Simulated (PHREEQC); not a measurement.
PHREEQC input (ion-association model, phreeqc.dat):

```
SOLUTION 1
  temp 75
  units mg/L
  pH 1.88
  pe 10.5
  Na 2210
  K 5.88
  Ca 82.2
  Mg 383
  Cl 1270
  S(6) 5680 as SO4
  F 1.9
  Al 9.76
  Cu(2) 33.2
END
```

Output (species under 1e-10 mol/kgw left out):

```
Initial solution 1.

-----------------------------Solution composition------------------------------

	Elements           Molality       Moles

	Al                3.653e-04   3.653e-04
	Ca                2.071e-03   2.071e-03
	Cl                3.617e-02   3.617e-02
	Cu(2)             5.276e-04   5.276e-04
	F                 1.010e-04   1.010e-04
	K                 1.518e-04   1.518e-04
	Mg                1.591e-02   1.591e-02
	Na                9.707e-02   9.707e-02
	S(6)              5.971e-02   5.971e-02

----------------------------Description of solution----------------------------

                                       pH  =   1.880
                                       pe  =  10.500
    Specific Conductance (µS/cm,  75°C)  = 33316
                        Density (g/cm³)  =   0.98234
                               Volume (L)  =   1.02797
                        Activity of water  =   0.996
                 Ionic strength (mol/kgw)  =   1.423e-01
                       Mass of water (kg)  =   1.000e+00
                 Total alkalinity (eq/kg)  =  -4.720e-02
                       Temperature (°C)  =  75.00
                  Electrical balance (eq)  =   2.685e-02
 Percent error, 100*(Cat-|An|)/(Cat+|An|)  =  11.54
                               Iterations  =  11
                                  Total H  = 1.110596e+02
                                  Total O  = 5.574504e+01

----------------------------Distribution of species----------------------------

                                               Log       Log       Log    mole V
   Species          Molality    Activity  Molality  Activity     Gamma  cm³/mol

   H+              1.657e-02   1.318e-02    -1.781    -1.880    -0.099      0.00
   H2O             5.551e+01   9.963e-01     1.744    -0.002     0.000     18.48
Al            3.653e-04
   AlSO4+          2.039e-04   1.493e-04    -3.690    -3.826    -0.135     (0)
   AlF+2           7.208e-05   2.254e-05    -4.142    -4.647    -0.505     (0)
   Al+3            4.286e-05   5.477e-06    -4.368    -5.261    -0.893    -44.30
   Al(SO4)2-       3.893e-05   2.850e-05    -4.410    -4.545    -0.135     (0)
   AlF2+           6.008e-06   4.493e-06    -5.221    -5.348    -0.126     (0)
   AlHSO4+2        1.185e-06   3.562e-07    -5.926    -6.448    -0.522     (0)
   AlOH+2          2.510e-07   7.849e-08    -6.600    -7.105    -0.505    -28.90
   AlF3            1.820e-08   1.880e-08    -7.740    -7.726     0.014     (0)
   Al(OH)2+        1.624e-09   1.214e-09    -8.789    -8.916    -0.126     (0)
Ca            2.071e-03
   Ca+2            1.390e-03   4.423e-04    -2.857    -3.354    -0.497    -17.48
   CaSO4           5.194e-04   5.367e-04    -3.285    -3.270     0.014      8.59
   CaHSO4+         1.620e-04   1.199e-04    -3.791    -3.921    -0.131     (0)
Cl            3.617e-02
   Cl-             3.609e-02   2.595e-02    -1.443    -1.586    -0.143     18.08
   CuCl+           8.052e-05   5.818e-05    -4.094    -4.235    -0.141     -6.23
   CuCl2           1.247e-06   1.288e-06    -5.904    -5.890     0.014     64.77
   CuCl3-          3.505e-10   2.533e-10    -9.455    -9.596    -0.141     (0)
Cu(2)         5.276e-04
   Cu+2            3.113e-04   1.024e-04    -3.507    -3.990    -0.483    -26.90
   CuSO4           1.345e-04   1.390e-04    -3.871    -3.857     0.014     16.71
   CuCl+           8.052e-05   5.818e-05    -4.094    -4.235    -0.141     -6.23
   CuCl2           1.247e-06   1.288e-06    -5.904    -5.890     0.014     64.77
   CuF+            1.186e-09   8.778e-10    -8.926    -9.057    -0.131     (0)
   CuCl3-          3.505e-10   2.533e-10    -9.455    -9.596    -0.141     (0)
   CuOH+           1.071e-10   7.736e-11    -9.970   -10.112    -0.141     (0)
F             1.010e-04
   AlF+2           7.208e-05   2.254e-05    -4.142    -4.647    -0.505     (0)
   HF              1.622e-05   1.676e-05    -4.790    -4.776     0.014     13.82
   AlF2+           6.008e-06   4.493e-06    -5.221    -5.348    -0.126     (0)
   F-              4.468e-07   3.182e-07    -6.350    -6.497    -0.147     -1.89
   MgF+            1.562e-07   1.144e-07    -6.806    -6.942    -0.135    -11.06
   AlF3            1.820e-08   1.880e-08    -7.740    -7.726     0.014     (0)
   NaF             1.240e-08   1.281e-08    -7.907    -7.892     0.014      8.38
   CuF+            1.186e-09   8.778e-10    -8.926    -9.057    -0.131     (0)
K             1.518e-04
   K+              1.419e-04   1.016e-04    -3.848    -3.993    -0.145     10.27
   KSO4-           9.969e-06   7.454e-06    -5.001    -5.128    -0.126     34.52
Mg            1.591e-02
   MgSO4           8.471e-03   8.753e-03    -2.072    -2.058     0.014      6.94
   Mg+2            7.437e-03   2.504e-03    -2.129    -2.601    -0.473    -22.66
   MgF+            1.562e-07   1.144e-07    -6.806    -6.942    -0.135    -11.06
Na            9.707e-02
   Na+             9.403e-02   6.994e-02    -1.027    -1.155    -0.129      0.44
   NaSO4-          3.043e-03   2.276e-03    -2.517    -2.643    -0.126     13.43
   NaF             1.240e-08   1.281e-08    -7.907    -7.892     0.014      8.38
S(6)          5.971e-02
   HSO4-           3.046e-02   2.255e-02    -1.516    -1.647    -0.131     41.84
   SO4-2           1.663e-02   4.949e-03    -1.779    -2.306    -0.526     17.44
   MgSO4           8.471e-03   8.753e-03    -2.072    -2.058     0.014      6.94
   NaSO4-          3.043e-03   2.276e-03    -2.517    -2.643    -0.126     13.43
   CaSO4           5.194e-04   5.367e-04    -3.285    -3.270     0.014      8.59
   AlSO4+          2.039e-04   1.493e-04    -3.690    -3.826    -0.135     (0)
   CaHSO4+         1.620e-04   1.199e-04    -3.791    -3.921    -0.131     (0)
   CuSO4           1.345e-04   1.390e-04    -3.871    -3.857     0.014     16.71
   Al(SO4)2-       3.893e-05   2.850e-05    -4.410    -4.545    -0.135     (0)
   KSO4-           9.969e-06   7.454e-06    -5.001    -5.128    -0.126     34.52
   AlHSO4+2        1.185e-06   3.562e-07    -5.926    -6.448    -0.522     (0)

------------------------------Saturation indices-------------------------------

  Phase               SI** log IAP   log K(348 K,   1 atm)

  Al(OH)3(a)       -7.64      0.37    8.01  Al(OH)3
  Alunite          -6.43    -13.12   -6.69  KAl3(SO4)2(OH)6
  Fluorite         -6.12    -16.35  -10.23  CaF2
  Gibbsite         -5.34      0.37    5.71  Al(OH)3
  Gypsum           -0.95     -5.66   -4.72  CaSO4:2H2O
  H2(g)           -24.96    -28.10   -3.13  H2
  H2O(g)           -0.42     -0.00    0.42  H2O
  Halite           -4.35     -2.74    1.60  NaCl
  O2(g)           -19.28    -22.37   -3.10  O2
  Sylvite          -6.69     -5.58    1.11  KCl

**For a gas, SI = log10(fugacity). Fugacity = pressure * phi / 1 atm.
  For ideal gases, phi = 1.
```

Precipitation was switched off in this run. Complexes and solids missing from the database can't appear. Away from 25 °C the constants follow the database's enthalpies or fits; those with neither stay at their 25 °C values. Fluoro complexes past AlF4- and FeF3 are missing from the database. Rows of some solids may be left out of the saturation table. Solids whose constants lack an enthalpy keep their 25 °C log K in the table.
